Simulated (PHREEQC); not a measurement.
HF is added in steps, without added water, to 1 kg of water holding 0.017 mol/kgw Cu(NO3)2, 0.00021 mol/kgw H2SO4 and 0.21 mol/kgw H3BO3, at 25 °C. Oxygen is held at 0.21 atm. No CO2 enters from the air. Only these solids could form: Tenorite, Brochantite, Antlerite, Cu2(OH)3NO3, Chalcanthite, CuF2:2H2O.

Base run: PHREEQC, ion-association model, wateq4f.dat. Each further column changes one thing. The table gives HSO4- (mol/kgw).

| HF added (mol) | base | temperature from 25 to 10 °C | diluted 10-fold with water | H3BO3 left out | no solid may form |
|---|---|---|---|---|---|
| 0 | 2.30e-6 | 1.79e-6 | 5.45e-8 | 2.30e-6 | 2.30e-6 |
| 0.04 | 4.79e-5 | 3.89e-5 | 7.25e-6 | 3.00e-5 | 4.79e-5 |
| 0.08 | 7.49e-5 | 6.29e-5 | 1.02e-5 | 4.00e-5 | 7.49e-5 |
| 0.12 | 9.39e-5 | 8.06e-5 | 1.10e-5 | 4.69e-5 | 9.39e-5 |
| 0.16 | 0.000108 | 9.42e-5 | 1.12e-5 | 5.22e-5 | 0.000108 |
| 0.2 | 0.000119 | 0.000105 | 1.14e-5 | 5.65e-5 | 0.000119 |
| 0.24 | 0.000127 | 0.000114 | 1.16e-5 | 6.02e-5 | 0.000127 |
| 0.28 | 0.000134 | 0.000121 | 1.18e-5 | 6.34e-5 | 0.000134 |
| 0.32 | 0.000140 | 0.000127 | 1.19e-5 | 6.63e-5 | 0.000140 |

Real BF4- forms and hydrolyses slowly; the run takes it at equilibrium. Away from 25 °C the constants follow the database's enthalpies or fits; those with neither stay at their 25 °C values. wateq4f.dat counts part of the HF as a dimer, H2F2, which phreeqc.dat doesn't know; its constant is uncertain.
